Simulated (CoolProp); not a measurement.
A single-stage vapour-compression cycle with R1234ze(E): evaporating at 224.15 K (dew point), condensing at 259.15 K (bubble point), superheat 2 K, subcooling 5 K, compressor efficiency 0.65, no pressure losses. Each further row changes one setting.

The numbers come from the reference Helmholtz-energy equation of state, Thol 2016 in CoolProp.

```json
[
 {"case": "as stated", "cooling COP": "3.77", "pressure ratio": "5.64", "discharge temperature (K)": "286.1", "refrigerating effect (kJ/kg)": "176", "volumetric capacity (kJ/m³)": "240"},
 {"case": "evaporating temperature 229.15 K", "cooling COP": "4.59", "pressure ratio": "4.24", "discharge temperature (K)": "281.6", "refrigerating effect (kJ/kg)": "179", "volumetric capacity (kJ/m³)": "320"},
 {"case": "condensing temperature 254.15 K", "cooling COP": "4.50", "pressure ratio": "4.56", "discharge temperature (K)": "278.5", "refrigerating effect (kJ/kg)": "182", "volumetric capacity (kJ/m³)": "248"},
 {"case": "subcooling 10 K", "cooling COP": "3.91", "pressure ratio": "5.64", "discharge temperature (K)": "286.1", "refrigerating effect (kJ/kg)": "182", "volumetric capacity (kJ/m³)": "248"},
 {"case": "superheat 12 K", "cooling COP": "3.77", "pressure ratio": "5.64", "discharge temperature (K)": "297.2", "refrigerating effect (kJ/kg)": "183", "volumetric capacity (kJ/m³)": "239"},
 {"case": "compressor efficiency 0.55", "cooling COP": "3.19", "pressure ratio": "5.64", "discharge temperature (K)": "295.7", "refrigerating effect (kJ/kg)": "176", "volumetric capacity (kJ/m³)": "240"}
]
```
